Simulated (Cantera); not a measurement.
Cantera run:

```python
import numpy as np
import cantera as ct

gas_names = """
    KOH H2O O3 K
""".split()
cond_names = """

""".split()


# ... load() reads the species with a 1 bar reference pressure and builds the phases ...
species = {s.name: s for s in load("nasa_gas.yaml", gas_names) + load("nasa_condensed.yaml", cond_names)}
# Each term lists the table entries of one substance; the one whose range holds T is used.
reactions = {
    '6 KOH(g) = 3 H2O(g) + O3(g) + 6 K(g)':
        [(-6, ['KOH']), (3, ['H2O']), (1, ['O3']), (6, ['K'])],
}


def pick(names, T):
    return next(species[n] for n in names if species[n].thermo.min_temp <= T <= species[n].thermo.max_temp)


results = []
for label, terms in reactions.items():
    print(label)
    print("     T/K   dH/kJ  dS/(J/K)   dG/kJ   log10 K")
    for T in [300, 1125, 1175, 1225, 1275, 1325, 1375, 1425, 1475]:
        used = [(nu, pick(names, T)) for nu, names in terms]
        dH = sum(nu * s.thermo.h(T) for nu, s in used) / 1e6
        dS = sum(nu * s.thermo.s(T) for nu, s in used) / 1e3
        dG = dH - T * dS / 1e3
        logK = -dG * 1e6 / (ct.gas_constant * T * np.log(10))
        results.append((label, T, dH, dS, dG, logK, [s.name for _, s in used]))
        print(f"{T:8g} {dH:8.1f} {dS:8.1f} {dG:8.1f} {logK:8.2f}")
```

Result:

```
6 KOH(g) = 3 H2O(g) + O3(g) + 6 K(g)
     T/K   dH/kJ  dS/(J/K)   dG/kJ   log10 K
     300   1346.0    349.0   1241.4  -216.13
    1125   1322.4    309.7    973.9   -45.22
    1175   1321.2    308.8    958.5   -42.61
    1225   1320.1    307.8    943.0   -40.21
    1275   1319.1    307.0    927.7   -38.00
    1325   1318.0    306.2    912.4   -35.97
    1375   1317.0    305.4    897.1   -34.08
    1425   1316.0    304.7    881.8   -32.32
    1475   1315.1    304.1    866.6   -30.69
```

Standard-state values (1 bar) from the NASA 1993 polynomials, evaluated with Cantera. Condensed species are held in their standard states even where they would react or evaporate.
